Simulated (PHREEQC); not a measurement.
PHREEQC input (ion-association model, wateq4f.dat):

```
SOLUTION_SPECIES
  PO4-3 + 3H+ = H3PO4  # constants of phreeqc.dat
    -log_k 21.721
    -delta_h -10.1 kJ
SOLUTION 1
  temp 25
  units mol/kgw
  pH 7 charge
  P 0.039
  Na 0.117
  S(6) 0.131
  Zn 0.12
END
```

Output (species under 1e-12 mol/kgw left out):

```
Initial solution 1.

-----------------------------Solution composition------------------------------

	Elements           Molality       Moles

	Na                1.170e-01   1.170e-01
	P                 3.900e-02   3.900e-02
	S(6)              1.310e-01   1.310e-01
	Zn                1.200e-01   1.200e-01

----------------------------Description of solution----------------------------

                                       pH  =   8.303      Charge balance
                                       pe  =   4.000
                        Activity of water  =   0.994
                 Ionic strength (mol/kgw)  =   3.817e-01
                       Mass of water (kg)  =   1.000e+00
                 Total alkalinity (eq/kg)  =   5.600e-02
                       Temperature (°C)  =  25.00
                  Electrical balance (eq)  =  -1.627e-12
 Percent error, 100*(Cat-|An|)/(Cat+|An|)  =  -0.00
                               Iterations  =   9
                                  Total H  = 1.110703e+02
                                  Total O  = 5.620417e+01

----------------------------Distribution of species----------------------------

                                               Log       Log       Log    mole V
   Species          Molality    Activity  Molality  Activity     Gamma  cm³/mol

   OH-             3.058e-06   2.001e-06    -5.515    -5.699    -0.184     (0)
   H+              6.432e-09   4.976e-09    -8.192    -8.303    -0.111      0.00
   H2O             5.551e+01   9.944e-01     1.744    -0.002     0.000     18.07
Na            1.170e-01
   Na+             1.083e-01   7.753e-02    -0.965    -1.111    -0.145     (0)
   NaSO4-          6.839e-03   4.838e-03    -2.165    -2.315    -0.150     (0)
   NaHPO4-         1.831e-03   1.295e-03    -2.737    -2.888    -0.150     (0)
P             3.900e-02
   HPO4-2          3.618e-02   8.568e-03    -1.442    -2.067    -0.626     (0)
   NaHPO4-         1.831e-03   1.295e-03    -2.737    -2.888    -0.150     (0)
   H2PO4-          9.707e-04   6.866e-04    -3.013    -3.163    -0.150     (0)
   PO4-3           1.984e-05   7.762e-07    -4.702    -6.110    -1.408     (0)
   H3PO4           4.607e-10   5.030e-10    -9.337    -9.298     0.038     (0)
S(6)          1.310e-01
   SO4-2           5.445e-02   1.245e-02    -1.264    -1.905    -0.641     (0)
   ZnSO4           3.925e-02   4.286e-02    -1.406    -1.368     0.038     (0)
   Zn(SO4)2-2      1.523e-02   4.337e-03    -1.817    -2.363    -0.545     (0)
   NaSO4-          6.839e-03   4.838e-03    -2.165    -2.315    -0.150     (0)
   HSO4-           8.800e-09   6.023e-09    -8.055    -8.220    -0.165     (0)
Zn            1.200e-01
   Zn+2            5.435e-02   1.468e-02    -1.265    -1.833    -0.568     (0)
   ZnSO4           3.925e-02   4.286e-02    -1.406    -1.368     0.038     (0)
   Zn(SO4)2-2      1.523e-02   4.337e-03    -1.817    -2.363    -0.545     (0)
   Zn(OH)2         6.762e-03   7.383e-03    -2.170    -2.132     0.038     (0)
   ZnOH+           4.405e-03   3.218e-03    -2.356    -2.492    -0.136     (0)
   Zn(OH)3-        6.387e-06   4.666e-06    -5.195    -5.331    -0.136     (0)
   Zn(OH)4-2       5.189e-10   1.478e-10    -9.285    -9.830    -0.545     (0)

------------------------------Saturation indices-------------------------------

  Phase               SI** log IAP   log K(298 K,   1 atm)

  Bianchite        -1.99     -3.75   -1.76  ZnSO4:6H2O
  Goslarite        -1.80     -3.76   -1.96  ZnSO4:7H2O
  H2(g)           -24.61    -27.76   -3.15  H2
  H2O(g)           -1.51     -0.00    1.51  H2O
  Mirabilite       -3.04     -4.15   -1.11  Na2SO4:10H2O
  O2(g)           -33.98    -36.87   -2.89  O2
  Thenardite       -3.95     -4.13   -0.18  Na2SO4
  Zincite(c)        3.63     14.77   11.14  ZnO
  Zincosite        -6.75     -3.74    3.01  ZnSO4
  Zn(OH)2-a         2.32     14.77   12.45  Zn(OH)2
  Zn(OH)2-b         3.02     14.77   11.75  Zn(OH)2
  Zn(OH)2-c         2.57     14.77   12.20  Zn(OH)2
  Zn(OH)2-e         3.27     14.77   11.50  Zn(OH)2
  Zn(OH)2-g         3.06     14.77   11.71  Zn(OH)2
  Zn2(OH)2SO4       3.53     11.03    7.50  Zn2(OH)2SO4
  Zn3(PO4)2:4w     14.31    -17.73  -32.04  Zn3(PO4)2:4H2O
  Zn3O(SO4)2      -11.73      7.29   19.02  ZnO:2ZnSO4
  Zn4(OH)6SO4      12.17     40.57   28.40  Zn4(OH)6SO4
  ZnMetal         -35.59     -9.83   25.76  Zn
  ZnO(a)            3.46     14.77   11.31  ZnO
  ZnSO4:H2O        -3.17     -3.74   -0.57  ZnSO4:H2O

**For a gas, SI = log10(fugacity). Fugacity = pressure * phi / 1 atm.
  For ideal gases, phi = 1.
```

This is a speciation only: nothing precipitates in the calculation. Saturation is exceeded, for instance for Zn(OH)2-e, Zn4(OH)6SO4; the values hold only as long as no solid forms. H3PO4, which wateq4f.dat lacks, is added to it with the constant of phreeqc.dat. The database has no phosphate complexes of Zn. Rows of some solids may be left out of the saturation table. The pe isn't typed and stays at its default of 4, so the indices of metals, sulfur and redox gases mean little.
